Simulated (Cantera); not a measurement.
Cantera with NASA thermochemical tables; ideal gases at 1 bar, condensed phases pure. Values are per mole of reaction as written; species without (g) are pure solids or liquids, kept so even where they would boil at 1 bar.

Task: Between 300 and 773 K, where is each reaction favourable under standard conditions?
- 2 CsOH = 2 Cs + O(g) + H2O(g)

Result: 
- 2 CsOH = 2 Cs + O(g) + H2O(g): ΔG° is 744 kJ at 300 K and 605 kJ at 773 K; it stays positive (K < 1). ΔH° is 802 kJ and ΔS° 255 J/K at 773 K.
